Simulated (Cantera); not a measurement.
**Thermodynamics of nitride etching, feed TiN + O2**

Input: 1 mol TiN, 3.9 mol O2, held at 1.00 bar.

Method: chemical equilibrium by Gibbs-energy minimisation in Cantera with the NASA 1993 tables (ideal gas, pure condensed phases). Candidate condensed phases: Ti, TiN, TiO, TiO2, Ti2O3, Ti3O5, Ti4O7; 12 gas species. Kinetics and transport are ignored.

From 450 °C to 1800 °C the condensed part is TiO2(rutile).

```json
[
 {"T (°C)": "450", "x O2": "0.853", "x N2": "0.147", "x NO": "4.04e-7", "x O": "<1e-12", "x NO2": "6.40e-7", "x TiO2": "<1e-12", "n TiO2(rutile)": "1.00"},
 {"T (°C)": "600", "x O2": "0.853", "x N2": "0.147", "x NO": "5.50e-6", "x O": "1.75e-12", "x NO2": "1.65e-6", "x TiO2": "<1e-12", "n TiO2(rutile)": "1.00"},
 {"T (°C)": "750", "x O2": "0.853", "x N2": "0.147", "x NO": "3.49e-5", "x O": "2.88e-10", "x NO2": "3.24e-6", "x TiO2": "<1e-12", "n TiO2(rutile)": "1.00"},
 {"T (°C)": "900", "x O2": "0.853", "x N2": "0.147", "x NO": "0.000138", "x O": "1.29e-8", "x NO2": "5.38e-6", "x TiO2": "<1e-12", "n TiO2(rutile)": "1.00"},
 {"T (°C)": "1050", "x O2": "0.853", "x N2": "0.147", "x NO": "0.000399", "x O": "2.46e-7", "x NO2": "7.98e-6", "x TiO2": "<1e-12", "n TiO2(rutile)": "1.00"},
 {"T (°C)": "1200", "x O2": "0.852", "x N2": "0.147", "x NO": "0.000930", "x O": "2.58e-6", "x NO2": "1.09e-5", "x TiO2": "<1e-12", "n TiO2(rutile)": "1.00"},
 {"T (°C)": "1350", "x O2": "0.852", "x N2": "0.146", "x NO": "0.00185", "x O": "1.76e-5", "x NO2": "1.42e-5", "x TiO2": "4.23e-11", "n TiO2(rutile)": "1.00"},
 {"T (°C)": "1500", "x O2": "0.851", "x N2": "0.145", "x NO": "0.00327", "x O": "8.66e-5", "x NO2": "1.76e-5", "x TiO2": "1.98e-9", "n TiO2(rutile)": "1.00"},
 {"T (°C)": "1650", "x O2": "0.850", "x N2": "0.144", "x NO": "0.00529", "x O": "0.000334", "x NO2": "2.11e-5", "x TiO2": "5.00e-8", "n TiO2(rutile)": "1.00"},
 {"T (°C)": "1800", "x O2": "0.848", "x N2": "0.143", "x NO": "0.00796", "x O": "0.00106", "x NO2": "2.46e-5", "x TiO2": "7.80e-7", "n TiO2(rutile)": "1.000"}
]
```
x: gas mole fraction; n: condensed amount in mol.
